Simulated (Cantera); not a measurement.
An adiabatic, constant-volume homogeneous reactor starts with CH₄ : O₂ : N₂ = 1 : 2.38 : 8.95 (molar parts), at 1450 K and 1.01 bar.

Computed with Cantera and GRI-Mech 3.0 (53 species, 325 reactions).

x: mole fraction; the columns are a selection and need not sum to one.

| t (s) | T (K) | P (bar) | x CH₄ | x O₂ | x NO | x CH₃ | x H₂O₂ | x CH₂O | x H₂O |
|---|---|---|---|---|---|---|---|---|---|
| 2.00e-6 | 1450 | 1.01 | 0.0811 | 0.193 | <1e-12 | 1.06e-7 | 2.60e-10 | 4.59e-10 | 6.80e-9 |
| 4.80e-6 | 1450 | 1.01 | 0.0811 | 0.193 | <1e-12 | ? | ? | ? | ? |
| 1.15e-5 | 1450 | 1.01 | 0.0811 | 0.193 | <1e-12 | 6.91e-7 | 6.32e-9 | 1.83e-8 | 9.42e-8 |
| 2.76e-5 | 1450 | 1.01 | 0.0811 | 0.193 | <1e-12 | 1.81e-6 | 2.37e-8 | 1.16e-7 | 3.70e-7 |
| 6.62e-5 | 1450 | 1.01 | 0.0811 | 0.193 | <1e-12 | 5.28e-6 | 6.68e-8 | 8.03e-7 | 1.87e-6 |
| 0.000159 | 1450 | 1.01 | 0.0811 | 0.193 | <1e-12 | 1.84e-5 | 1.38e-7 | 6.65e-6 | 1.21e-5 |
| 0.000381 | 1450 | 1.01 | 0.0809 | 0.193 | <1e-12 | 7.17e-5 | 1.90e-7 | 6.31e-5 | 9.76e-5 |
| 0.000913 | 1456 | 1.02 | 0.0798 | 0.192 | <1e-12 | 0.000192 | 6.74e-7 | 0.000505 | 0.000915 |
| 0.00219 | 2838 | 2.06 | <1e-12 | ? | ? | <1e-12 | 4.88e-7 | 2.93e-10 | 0.130 |
| 0.00525 | 2828 | 2.05 | <1e-12 | 0.0356 | 0.0148 | <1e-12 | 4.63e-7 | 2.95e-10 | 0.130 |
| 0.0126 | 2828 | 2.05 | <1e-12 | 0.0356 | 0.0148 | <1e-12 | 4.63e-7 | 2.95e-10 | 0.130 |
| 0.0302 | 2828 | 2.05 | <1e-12 | 0.0356 | 0.0148 | <1e-12 | 4.63e-7 | 2.95e-10 | 0.130 |
| 0.0725 | 2828 | 2.05 | <1e-12 | 0.0356 | 0.0148 | <1e-12 | 4.63e-7 | 2.95e-10 | 0.130 |
| 0.174 | 2828 | 2.05 | <1e-12 | 0.0356 | 0.0148 | <1e-12 | 4.63e-7 | 2.95e-10 | 0.130 |
| 0.417 | 2828 | 2.05 | <1e-12 | 0.0356 | 0.0148 | <1e-12 | 4.63e-7 | 2.95e-10 | 0.130 |
| 1.00 | 2828 | 2.05 | <1e-12 | 0.0356 | 0.0148 | <1e-12 | 4.63e-7 | 2.95e-10 | 0.130 |

Q: Complete the blanks.

A: 
- 4.80e-6, x CH₃: 2.73e-7
- 4.80e-6, x H₂O₂: 1.36e-9
- 4.80e-6, x CH₂O: 2.93e-9
- 4.80e-6, x H₂O: 2.75e-8
- 0.00219, x O₂: 0.0386
- 0.00219, x NO: 0.00771
